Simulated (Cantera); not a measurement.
# Reactions in the system C-N-Ti

Cantera with NASA thermochemical tables; ideal gases at 1 bar, condensed phases pure. Values are per mole of reaction as written; species without (g) are pure solids or liquids, kept so even where they would boil at 1 bar. TiN, TiC: taken at fixed stoichiometry.

C + TiN → TiC + N(g)

| T (K) | ΔH° (kJ) | ΔS° (J/K) | ΔG° (kJ) | log10 K |
|---|---|---|---|---|
| 300 | 626.2 | 141.6 | 583.8 | -101.64 |
| 925 | 628.1 | 145.9 | 493.1 | -27.85 |
| 975 | 628.0 | 145.8 | 485.8 | -26.03 |
| 1025 | 627.9 | 145.7 | 478.6 | -24.39 |
| 1075 | 627.8 | 145.6 | 471.3 | -22.90 |
| 1125 | 627.7 | 145.5 | 464.0 | -21.54 |
| 1175 | 627.5 | 145.4 | 456.7 | -20.30 |
| 1225 | 627.4 | 145.2 | 449.5 | -19.16 |
| 1275 | 627.2 | 145.1 | 442.2 | -18.12 |
| 1325 | 627.0 | 145.0 | 434.9 | -17.15 |

Ti + C → TiC

```
T (K)  ΔH° (kJ)  ΔS° (J/K)  ΔG° (kJ)  log10 K            condensed phases
-----  --------  ---------  --------  -------  --------------------------
300      -184.1      -12.2    -180.4    31.42  Ti(α), C(graphite), TiC(s)
925      -183.3      -10.5    -173.6     9.80  Ti(α), C(graphite), TiC(s)
975      -183.4      -10.6    -173.1     9.27  Ti(α), C(graphite), TiC(s)
1025     -183.6      -10.8    -172.5     8.79  Ti(α), C(graphite), TiC(s)
1075     -183.9      -11.1    -172.0     8.36  Ti(α), C(graphite), TiC(s)
1125     -184.3      -11.5    -171.4     7.96  Ti(α), C(graphite), TiC(s)
1175     -188.5      -15.1    -170.8     7.59  Ti(β), C(graphite), TiC(s)
1225     -188.5      -15.1    -170.0     7.25  Ti(β), C(graphite), TiC(s)
1275     -188.4      -15.1    -169.2     6.93  Ti(β), C(graphite), TiC(s)
1325     -188.4      -15.1    -168.5     6.64  Ti(β), C(graphite), TiC(s)
```
